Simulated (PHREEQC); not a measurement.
Na2CO3 is added in steps, without added water, to 1 kg of water holding 170 mmol/kgw KH2PO4, 0.15 mmol/kgw Na2B4O7 and 2.3 mmol/kgw NaCl, at 20 °C. Oxygen is held at 0.21 atm. The system is closed to CO2. Precipitation was switched off in this run.

Base run: PHREEQC, ion-association model, wateq4f.dat. Each further column changes one thing. The table gives H2BO3- (mol/kgw).

```tsv
Na2CO3 added (mol)	base	all activity coefficients set to 1	database phreeqc.dat	Debye-Hückel limiting law	metal-ligand complexes left out
0	1.51e-8	1.70e-8	1.40e-8	1.12e-8	1.61e-8
0.0375	1.26e-6	1.50e-6	1.11e-6	7.09e-7	1.38e-6
0.075	3.12e-6	3.54e-6	2.64e-6	1.58e-6	3.48e-6
0.1313	1.19e-5	1.26e-5	(withheld)	5.44e-6	1.36e-5
0.1688	7.57e-5	6.64e-5	6.10e-5	(withheld)	0.000103
0.2062	0.000282	0.000227	0.000246	0.000142	0.000379
0.2437	0.000376	0.000315	0.000338	0.000206	0.000466
0.2812	0.000425	0.000364	0.000389	(withheld)	0.000505
0.3187	0.000455	0.000395	0.000420	0.000261	0.000527
0.375	0.000483	0.000426	0.000451	0.000276	0.000546
0.4125	0.000495	(withheld)	0.000465	0.000279	0.000555
0.45	0.000505	0.000452	0.000476	0.000279	0.000561
```

Some entries are withheld; supply them.


- 0.1313, database phreeqc.dat: 9.53e-6
- 0.1688, Debye-Hückel limiting law: 3.37e-5
- 0.2812, Debye-Hückel limiting law: 0.000241
- 0.4125, all activity coefficients set to 1: 0.000440

The ionic strength passes 0.7 mol/kgw, the rough limit of the ion-association models, in part of: base; all activity coefficients set to 1; database phreeqc.dat; Debye-Hückel limiting law; metal-ligand complexes left out. H3PO4, which wateq4f.dat lacks, is added to it with the constant of phreeqc.dat. phreeqc.dat and wateq4f.dat share most of their constants, so their agreement is no independent check.
